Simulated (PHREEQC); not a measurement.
Make-up at 20 °C: 0.017 mol HF, 0.12 mol H2SiF6 and 7.4e-06 mol H4SiO4 per kg of water. It is in equilibrium with CO2 at log p = -3.4 (atm). Otherwise closed; pH follows from the charge balance.

The numbers come from PHREEQC with the ion-association model, wateq4f.dat.

Task: Give the saturation index SI = log(IAP/K) of Quartz (SiO2), SiO2(a) (SiO2), Chalcedony (SiO2), before anything precipitates. Which could form?

Result: Quartz +0.10; SiO2(a) -1.21; Chalcedony -0.35. Supersaturated: Quartz. (pH 0.73.)

SiF6-2 is the database's only silicon fluoride.

A positive SI says that a solid can form, not how fast.
